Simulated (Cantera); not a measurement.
A freely propagating, adiabatic, planar premixed flame of C2H6 : O2 : N2 = 1 : 4.73 : 17.8 (molar parts), unburnt at 350 K and 100.0 Torr; mixture-averaged transport, grid criteria slope 0.08 and curve 0.16, no radiation.

Detailed kinetics in Cantera: GRI-Mech 3.0 (53 species, 325 reactions). Burning velocities carry a grid error of a few per cent, more on coarse grids.

x: mole fraction of selected species; z is measured from the peak of heat release.

```json
[
 {"z (mm)": "-7.39", "T (K)": "350", "u (m/s)": "0.554", "x C2H6": "0.0425", "x O2": "0.201", "x H2": "0.000432", "x H2O2": "1.34e-8", "x N2O": "<1e-8", "x H": "<1e-8"},
 {"z (mm)": "-4.93", "T (K)": "351", "u (m/s)": "0.557", "x C2H6": "0.0424", "x O2": "0.201", "x H2": "___", "x H2O2": "___", "x N2O": "<1e-8", "x H": "<1e-8"},
 {"z (mm)": "-3.70", "T (K)": "355", "u (m/s)": "0.564", "x C2H6": "0.0424", "x O2": "0.200", "x H2": "0.00270", "x H2O2": "1.29e-6", "x N2O": "<1e-8", "x H": "<1e-8"},
 {"z (mm)": "-2.46", "T (K)": "___", "u (m/s)": "0.636", "x C2H6": "0.0417", "x O2": "0.196", "x H2": "___", "x H2O2": "___", "x N2O": "<1e-8", "x H": "___"},
 {"z (mm)": "-1.23", "T (K)": "746", "u (m/s)": "1.21", "x C2H6": "0.0318", "x O2": "0.168", "x H2": "0.0100", "x H2O2": "3.12e-5", "x N2O": "<1e-8", "x H": "2.69e-5"},
 {"z (mm)": "-0.616", "T (K)": "1121", "u (m/s)": "1.85", "x C2H6": "0.0161", "x O2": "0.134", "x H2": "0.0123", "x H2O2": "2.34e-5", "x N2O": "<1e-8", "x H": "0.000337"},
 {"z (mm)": "0", "T (K)": "1476", "u (m/s)": "2.47", "x C2H6": "0.00168", "x O2": "0.0954", "x H2": "0.0122", "x H2O2": "3.24e-6", "x N2O": "1.08e-8", "x H": "0.00231"},
 {"z (mm)": "0.616", "T (K)": "1597", "u (m/s)": "2.67", "x C2H6": "1.09e-5", "x O2": "0.0738", "x H2": "0.00847", "x H2O2": "1.81e-7", "x N2O": "1.94e-8", "x H": "0.00515"},
 {"z (mm)": "1.23", "T (K)": "1624", "u (m/s)": "2.71", "x C2H6": "1.98e-8", "x O2": "0.0657", "x H2": "0.00644", "x H2O2": "1.55e-7", "x N2O": "2.58e-8", "x H": "0.00685"},
 {"z (mm)": "2.46", "T (K)": "1657", "u (m/s)": "2.75", "x C2H6": "<1e-8", "x O2": "0.0602", "x H2": "0.00600", "x H2O2": "1.42e-7", "x N2O": "2.94e-8", "x H": "0.00786"},
 {"z (mm)": "4.93", "T (K)": "1700", "u (m/s)": "2.81", "x C2H6": "<1e-8", "x O2": "0.0572", "x H2": "0.00593", "x H2O2": "1.16e-7", "x N2O": "3.03e-8", "x H": "0.00732"},
 {"z (mm)": "9.86", "T (K)": "1755", "u (m/s)": "2.89", "x C2H6": "<1e-8", "x O2": "0.0556", "x H2": "0.00516", "x H2O2": "8.53e-8", "x N2O": "3.32e-8", "x H": "0.00541"},
 {"z (mm)": "19.7", "T (K)": "1819", "u (m/s)": "2.98", "x C2H6": "<1e-8", "x O2": "0.0542", "x H2": "0.00394", "x H2O2": "5.78e-8", "x N2O": "3.91e-8", "x H": "0.00326"}
]
```

Complete the blanks.


- -4.93, x H2: 0.00145
- -4.93, x H2O2: 2.88e-7
- -2.46, T (K): 399
- -2.46, x H2: 0.00544
- -2.46, x H2O2: 1.07e-5
- -2.46, x H: 4.19e-8
